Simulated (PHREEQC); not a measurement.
0.037 g of hydrous ferric oxide (600 m²/g; 0.2 weak and 0.005 strong sites per Fe, Dzombak-Morel constants, diffuse double layer) in 1 kg of water with 0.005 mol/kgw of an inert sodium salt and 0.00021 mol/kgw CuSO4, at 25 °C; the pH is set by adding NaOH or the inert anion's acid. Oxygen is held at 0.21 atm. CO2 from the air is kept out. Precipitation was switched off in this run.

Base run: PHREEQC, ion-association model, wateq4f.dat. Each further column changes one thing. The table gives S sorbed (%).

```csv
pH,base,no electrostatic term (-no_edl),background salt from 0.005 to 0.0005 mol/kgw,oxide from 0.037 to 0.18 g/kgw,9.5e-05 mol/kgw NaH2PO4 added
3,18.4,0.0,19.1,84.5,0.7
3.75,18.2,0.0,19.1,83.1,0.4
4.88,15.4,0.0,16.3,68.4,0.1
5.62,12.2,0.0,13.1,53.6,0.0
6.38,11.3,0.0,12.2,43.7,0.0
7.12,10.1,0.0,11.1,31.9,0.0
8.25,1.7,0.0,2.1,3.5,0.0
9,0.1,0.0,0.1,0.2,0.0
```

In at least one series the solution becomes supersaturated in solids that the run did not let form, among them Tenorite, Brochantite, Antlerite. The database's constant for dissolved Cu(OH)2 is higher than later reviews accept. The oxide is taken as insoluble; below pH 4 it would dissolve. H3PO4, which wateq4f.dat lacks, is added to it with the constant of phreeqc.dat. The database has no phosphate complexes of Cu.
